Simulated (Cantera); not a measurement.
Input (Python, Cantera) and output of one run.

```python
import numpy as np
import cantera as ct

gas_names = """
    C CF CF2 CF3 CF4 C2 C2F2 C2F4 C3 C4 C5 F F2
""".split()
cond_names = """
    C(gr)
""".split()


# ... load() reads the species with a 1 bar reference pressure and builds the phases ...
atoms = {
    'CF4': {'C': 1, 'F': 4},
}
top_T = {'C(gr)': 4500}  # K; cautious upper limits of use, not melting points


# ... equilibrate(T, P, feed) seeds the gas with the atoms and calls Mixture.equilibrate('TP', solver="vcs", rtol=1e-11, max_steps=5000) ...
results = []
feed = {'CF4': 1}  # mol
P = 130  # Pa
for T in [1700, 1750, 1800, 1850, 1900, 1950, 2000, 2050, 2100, 2150, 2200, 2250, 2300]:
    mix = equilibrate(T, P, feed)
    results.append((T, P, feed, dict(zip(mix.species_names, mix.species_moles))))

top = {s: max(r[3][s] / sum(r[3][g] for g in gas_names) for r in results) for s in gas_names}
cols = sorted((s for s in top if top[s] > 1e-05), key=lambda s: -top[s])[:8]
seen = [c for c in cond_names if any(r[3].get(c, 0) > 1e-12 for r in results)]
print("log10 of partial pressures in bar; condensed amounts in mol")
print(f"{'T/K':>10s}" + "".join(f"{s[:9]:>10s}" for s in cols + seen))
for T, P, feed, n in results:
    ng = sum(n[g] for g in gas_names)
    print(f"{T:10.4g}" + "".join(f"{np.log10(max(n[s] / ng * P / 1e5, 1e-99)):10.3f}" for s in cols)
          + "".join(f"{n.get(c, 0):10.4g}" for c in seen))
```

Result:

```
log10 of partial pressures in bar; condensed amounts in mol
       T/K       CF4         F       CF2        CF       CF3        C3      C2F2     C(gr)
      1700    -2.893    -4.868    -5.201    -9.017    -6.009   -17.509   -12.314         0
      1750    -2.899    -4.604    -4.934    -8.555    -5.802   -16.625   -11.809         0
      1800    -2.909    -4.357    -4.683    -8.118    -5.610   -15.787   -11.333         0
      1850    -2.926    -4.125    -4.449    -7.705    -5.433   -14.987   -10.883         0
      1900    -2.954    -3.910    -4.231    -7.314    -5.273   -14.218   -10.456         0
      1950    -2.998    -3.712    -4.030    -6.943    -5.133   -13.471   -10.051         0
      2000    -3.068    -3.533    -3.849    -6.591    -5.019   -12.733    -9.666         0
      2050    -3.177    -3.377    -3.692    -6.256    -4.940   -11.988    -9.300         0
      2100    -3.346    -3.250    -3.563    -5.938    -4.907   -11.215    -8.951         0
      2150    -3.597    -3.158    -3.471    -5.635    -4.936   -10.390    -8.620         0
      2200    -3.936    -3.104    -3.417    -5.347    -5.030    -9.510    -8.307         0
      2250    -4.340    -3.077    -3.395    -5.075    -5.176    -8.600    -8.013         0
      2300    -4.773    -3.060    -3.405    -4.838    -5.353    -7.777    -7.779   0.02068
```

These are equilibrium values from Cantera (NASA tables, ideal gas, pure condensed phases), not measurements of a reactor. Gases not in the tables: C2F6 and larger saturated fluorocarbons.
